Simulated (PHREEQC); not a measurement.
**Brine**

Make-up at 20 °C: 2.1 mol K2CO3 and 0.048 mol NaHCO3 per kg of water. Closed to the air; pH follows from the charge balance.

The numbers come from PHREEQC with the Pitzer model, pitzer.dat.

### Question
Give the saturation index SI = log(IAP/K) of Natron (Na2CO3:10H2O), Nahcolite (NaHCO3), Kalicinite (KHCO3), before anything precipitates. Which could form?

### Answer
Natron -3.95; Nahcolite -3.20; Kalicinite -1.84. All of them are undersaturated. (pH 11.53.)

In brines, pH and single-ion activities rest on the MacInnes convention.

A positive SI says that a solid can form, not how fast.
